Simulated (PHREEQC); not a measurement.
PHREEQC input (ion-association model, wateq4f.dat):

```
SOLUTION 1
  temp 25
  units mol/kgw
  pH 7 charge
  Br 0.058
  Cl 0.201
  Al 0.017
  K 0.15
END
```

Output (species under 1e-08 mol/kgw left out):

```
Initial solution 1.

-----------------------------Solution composition------------------------------

	Elements           Molality       Moles

	Al                1.700e-02   1.700e-02
	Br                5.800e-02   5.800e-02
	Cl                2.010e-01   2.010e-01
	K                 1.500e-01   1.500e-01

----------------------------Description of solution----------------------------

                                       pH  =   1.344      Charge balance
                                       pe  =   4.000
                        Activity of water  =   0.992
                 Ionic strength (mol/kgw)  =   3.100e-01
                       Mass of water (kg)  =   1.000e+00
                 Total alkalinity (eq/kg)  =  -5.800e-02
                       Temperature (°C)  =  25.00
                  Electrical balance (eq)  =   2.214e-13
 Percent error, 100*(Cat-|An|)/(Cat+|An|)  =   0.00
                               Iterations  =  12
                                  Total H  = 1.110704e+02
                                  Total O  = 5.550622e+01

----------------------------Distribution of species----------------------------

                                               Log       Log       Log    mole V
   Species          Molality    Activity  Molality  Activity     Gamma  cm³/mol

   H+              5.800e-02   4.530e-02    -1.237    -1.344    -0.107      0.00
   H2O             5.551e+01   9.918e-01     1.744    -0.004     0.000     18.07
Al            1.700e-02
   Al+3            1.700e-02   1.839e-03    -1.770    -2.735    -0.966     (0)
   AlOH+2          1.491e-06   3.999e-07    -5.827    -6.398    -0.571     (0)
Br            5.800e-02
   Br-             5.800e-02   4.251e-02    -1.237    -1.372    -0.135     (0)
Cl            2.010e-01
   Cl-             2.010e-01   1.364e-01    -0.697    -0.865    -0.168     (0)
K             1.500e-01
   K+              1.500e-01   1.018e-01    -0.824    -0.992    -0.168     (0)

------------------------------Saturation indices-------------------------------

  Phase               SI** log IAP   log K(298 K,   1 atm)

  Al(OH)3(a)       -9.51      1.29   10.80  Al(OH)3
  Boehmite         -7.29      1.29    8.58  AlOOH
  Diaspore         -5.59      1.29    6.88  AlOOH
  Gibbsite         -6.82      1.29    8.11  Al(OH)3
  H2(g)           -10.69    -13.84   -3.15  H2
  H2O(g)           -1.51     -0.00    1.51  H2O
  O2(g)           -61.82    -64.71   -2.89  O2

**For a gas, SI = log10(fugacity). Fugacity = pressure * phi / 1 atm.
  For ideal gases, phi = 1.
```

Precipitation was switched off in this run. Rows of some solids may be left out of the saturation table. The pe isn't typed and stays at its default of 4, so the indices of metals, sulfur and redox gases mean little.
